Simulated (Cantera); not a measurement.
Stirred combustor or abatement burner

A perfectly stirred reactor is fed with C₂H₆ : O₂ : N₂ = 1 : 6.6 : 24.8 (molar parts), at 0.247 atm; it is adiabatic with a 800 K inlet, and is followed from long to short residence time, starting on the burning branch (τ in s: 0.19, 0.085, 0.039, 0.018, 0.0083, 0.0038, 0.0017, 0.0008, 0.00037, 0.00017, 7.8e-05, 3.6e-05, 1.7e-05).

Computed with Cantera and GRI-Mech 3.0 (53 species, 325 reactions).

```csv
τ (s),T (K),x C₂H₆,x O₂,x OH,x CO₂,x NO
0.19,1939,5.68e-7,0.0935,0.00342,0.0592,0.000192
0.085,1924,1.03e-6,0.0935,0.00415,0.0584,0.000120
0.039,1903,1.82e-6,0.0936,0.00490,0.0572,7.28e-5
0.018,1875,3.24e-6,0.0937,0.00561,0.0558,4.27e-5
0.0083,1840,5.87e-6,0.0940,0.00623,0.0539,2.52e-5
0.0038,1799,1.11e-5,0.0946,0.00664,0.0515,1.54e-5
0.0017,1752,2.30e-5,0.0959,0.00677,0.0483,9.38e-6
0.00080,1705,5.02e-5,0.0984,0.00652,0.0435,5.55e-6
0.00037,1649,0.000139,0.104,0.00564,0.0350,2.74e-6
0.00017,800,0.0309,0.204,<1e-12,<1e-12,<1e-12
7.8e-5,800,0.0309,0.204,<1e-12,<1e-12,<1e-12
3.6e-5,800,0.0309,0.204,<1e-12,<1e-12,<1e-12
1.7e-5,800,0.0309,0.204,<1e-12,<1e-12,<1e-12
```
x: mole fraction; the columns are a selection and need not sum to one.
